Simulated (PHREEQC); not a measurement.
Part of a PHREEQC output (ion-association model, wateq4f.dat) (species under 1e-09 mol/kgw left out):

```
Initial solution 1.

-----------------------------Solution composition------------------------------

	Elements           Molality       Moles

	Fe(3)             3.400e-03   3.400e-03
	N(5)              7.720e-02   7.720e-02

----------------------------Description of solution----------------------------

                                       pH  =   1.253      Charge balance
                                       pe  =   4.000
                        Activity of water  =   0.997
                 Ionic strength (mol/kgw)  =   8.704e-02
                       Mass of water (kg)  =   1.000e+00
                 Total alkalinity (eq/kg)  =  -7.380e-02
                       Temperature (°C)  =  25.00
                  Electrical balance (eq)  =   1.537e-14
 Percent error, 100*(Cat-|An|)/(Cat+|An|)  =   0.00
                               Iterations  =  14
                                  Total H  = 1.110798e+02
                                  Total O  = 5.573801e+01

----------------------------Distribution of species----------------------------

                                               Log       Log       Log    mole V
   Species          Molality    Activity  Molality  Activity     Gamma  cm³/mol

   H+              6.719e-02   5.584e-02    -1.173    -1.253    -0.080      0.00
   H2O             5.551e+01   9.975e-01     1.744    -0.001     0.000     18.07
Fe(3)         3.400e-03
   Fe+3            3.210e-03   6.069e-04    -2.494    -3.217    -0.723     (0)
   FeOH+2          1.780e-04   7.000e-05    -3.749    -4.155    -0.405     (0)
   Fe2(OH)2+4      5.837e-06   1.319e-07    -5.234    -6.880    -1.646     (0)
   Fe(OH)2+        5.198e-07   4.141e-07    -6.284    -6.383    -0.099     (0)
   Fe3(OH)4+5      4.257e-09   1.141e-11    -8.371   -10.943    -2.572     (0)
N(5)          7.720e-02
   NO3-            7.720e-02   5.903e-02    -1.112    -1.229    -0.117     (0)

------------------------------Saturation indices-------------------------------

  Phase               SI** log IAP   log K(298 K,   1 atm)

  Fe(OH)3(a)       -4.35      0.54    4.89  Fe(OH)3
  Goethite          1.54      0.54   -1.00  FeOOH
  H2(g)           -10.51    -13.66   -3.15  H2
  H2O(g)           -1.51     -0.00    1.51  H2O
  Hematite          5.09      1.08   -4.01  Fe2O3
  Maghemite        -5.30      1.08    6.39  Fe2O3
  O2(g)           -62.18    -65.07   -2.89  O2

**For a gas, SI = log10(fugacity). Fugacity = pressure * phi / 1 atm.
  For ideal gases, phi = 1.
```

**Question.** What share of the Fe does its main species hold, and what mean charge does dissolved Fe carry?

**Answer.** Fe+3 holds 94 % of the Fe; over all its species the charge per Fe is 2.94.

No solid was allowed to form. Saturation is exceeded, for instance for Hematite (slow to form), Goethite (slow to form); the values hold only as long as no solid forms. Rows of some solids may be left out of the saturation table. The pe isn't typed and stays at its default of 4, so the indices of metals, sulfur and redox gases mean little.
